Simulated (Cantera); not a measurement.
Predominance diagram of B at 1125 K against the partial pressures of O2 and N2 (log10, bar). Standard-state values (1 bar) from the NASA 1993 polynomials, evaluated with Cantera. Candidates: B(s), BN(s), B2O3(l). Only these pure phases compete in this equilibrium. 

Task: Which phase is stable at these pairs, and which metal-bearing vapour leads over it? (-13.6, -5.7); (-23.4, -15.3); (-21.4, -11.5); (-15.6, -17.2); (-19.5, -7.6); (-29.2, -1.9); (-15.6, -7.6)

Result: 
```tsv
log p(O2)	log p(N2)	phase	chief vapour	log p (bar)
-13.6	-5.7	B2O3(l)	B2O3	-9.2
-23.4	-15.3	B2O3(l)	B2O3	-9.2
-21.4	-11.5	B2O3(l)	B2O3	-9.2
-15.6	-17.2	B2O3(l)	B2O3	-9.2
-19.5	-7.6	B2O3(l)	B2O3	-9.2
-29.2	-1.9	BN(s)	BO	-15.8
-15.6	-7.6	B2O3(l)	B2O3	-9.2
```
